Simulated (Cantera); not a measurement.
# Reactions in the system Hg-N-O

Standard-state values (1 bar) from the NASA 1993 polynomials, evaluated with Cantera. Values are per mole of reaction as written; species without (g) are pure solids or liquids, kept so even where they would boil at 1 bar.

NO(g) + HgO = Hg(g) + NO2(g)

| T (K) | ΔH° (kJ) | ΔS° (J/K) | ΔG° (kJ) | log10 K |
|---|---|---|---|---|
| 550 | 90.8 | 123.7 | 22.7 | -2.16 |
| 600 | 89.9 | 122.1 | 16.6 | -1.45 |
| 650 | 89.0 | 120.7 | 10.5 | -0.85 |
| 700 | 88.0 | 119.3 | 4.5 | -0.34 |
| 750 | 87.1 | 118.0 | -1.4 | 0.10 |
| 800 | 86.1 | 116.8 | -7.3 | 0.47 |
| 850 | 85.2 | 115.6 | -13.1 | 0.80 |
| 900 | 84.2 | 114.5 | -18.8 | 1.09 |
| 950 | 83.2 | 113.4 | -24.5 | 1.35 |
| 1000 | 82.3 | 112.4 | -30.2 | 1.58 |
